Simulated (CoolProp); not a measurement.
A single-stage vapour-compression cycle with the fluid: evaporating at 218.15 K (dew point), condensing at 246.15 K (bubble point), superheat 8 K, subcooling 5 K, compressor efficiency 0.7, no pressure losses. The same conditions are run with several fluids, on thermodynamics alone (safety and materials aside).

Computed with CoolProp (reference Helmholtz-energy equation of state of each fluid (R407C: Lemmon 2003; R227EA: Lemmon 2016; hydrogen chloride: Thol 2018; propane: Lemmon 2009; CH2F2 (R32): Tillner-Roth 1997; R1234yf: Lemmon 2022)). Blends and air are pseudo-pure fits.

```csv
fluid,cooling COP,pressure ratio,discharge temperature (K),refrigerating effect (kJ/kg),volumetric capacity (kJ/m³)
R407C,3.87,5.64,305.6,228,___
R227EA,5.06,4.71,263.4,129,___
hydrogen chloride,4.67,2.76,___,376,3370
propane,___,3.41,281.8,398,527
CH2F2 (R32),4.82,3.63,319.9,355,865
R1234yf,5.07,___,271.0,172,___
```

Problem. Some entries are withheld; supply them.

Solution. 
- R407C, volumetric capacity (kJ/m³): 401
- R227EA, volumetric capacity (kJ/m³): 156
- hydrogen chloride, discharge temperature (K): 327.3
- propane, cooling COP: 5.05
- R1234yf, pressure ratio: 4.00
- R1234yf, volumetric capacity (kJ/m³): 300
